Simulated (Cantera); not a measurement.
A freely propagating, adiabatic, planar premixed flame of C₂H₄ : O₂ : N₂ = 1 : 2.5 : 9.4 (molar parts), unburnt at 448 K and 1.00 bar; mixture-averaged transport, grid criteria slope 0.08 and curve 0.16, no radiation.

Cantera simulation using GRI-Mech 3.0 (53 species, 325 reactions); the numbers are that mechanism's predictions, not measurements. GRI-Mech 3.0 was tuned for natural gas; its chemistry of ethylene as a main component is partial and can be far from experiment. Burning velocities carry a grid error of a few per cent, more on coarse grids.

### Question
How do the results move with these cheaper or finer settings: unity-Lewis-number transport; multicomponent transport; multicomponent+Soret transport; grid criteria slope 0.5, curve 1; grid criteria slope 0.25, curve 0.5; grid criteria slope 0.03, curve 0.06?

### Answer
```tsv
setting	laminar burning velocity	thermal thickness	peak x(CH₂)	peak x(HCN)	grid points
as above	170 cm/s	0.226 mm	0.000130	1.02e-5	154
unity-Lewis-number transport	117 cm/s	0.258 mm	9.54e-5	8.68e-6	145
multicomponent transport	170 cm/s	0.229 mm	0.000130	1.02e-5	154
multicomponent+Soret transport	168 cm/s	0.227 mm	0.000129	9.93e-6	154
grid criteria slope 0.5, curve 1	178 cm/s	0.267 mm	0.000117	9.80e-6	48
grid criteria slope 0.25, curve 0.5	171 cm/s	0.238 mm	0.000127	1.02e-5	74
grid criteria slope 0.03, curve 0.06	169 cm/s	0.222 mm	0.000131	1.01e-5	375
```
The base run took roughly 17 core-seconds.
Unity Lewis numbers drop preferential diffusion, which matters most where H2 and H carry the flame; Soret adds thermal diffusion.
